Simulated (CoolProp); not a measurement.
A single-stage vapour-compression cycle with the fluid: evaporating at 310.15 K (dew point), condensing at 346.15 K (bubble point), superheat 2 K, subcooling 2 K, compressor efficiency 0.9, no pressure losses. The same conditions are run with several fluids, on thermodynamics alone (safety and materials aside).

Computed with CoolProp (reference Helmholtz-energy equation of state of each fluid (cis-2-butene: Lemmon 2005; R114: Platzer 1990; R113: Marx 1992; 1,2-dichloroethane: Thol 2015; R1336mzz(E): Akasaka 2023; R1234ze(Z): Akasaka 2019)). The equations of Platzer and Polt are older, rougher fits.

```csv
fluid,cooling COP,pressure ratio,discharge temperature (K),refrigerating effect (kJ/kg),volumetric capacity (kJ/m³)
cis-2-butene,6.68,2.56,349.8,301,2200
R114,6.28,2.56,346.1,89.1,2000
R113,6.78,3.11,346.1,117,612
"1,2-dichloroethane",7.19,3.97,362.8,305,213
R1336mzz(E),6.11,2.77,346.1,95.3,1940
R1234ze(Z),6.60,2.74,348.8,154,1970
```

The compression ends wet for: R114; R113; R1336mzz(E).
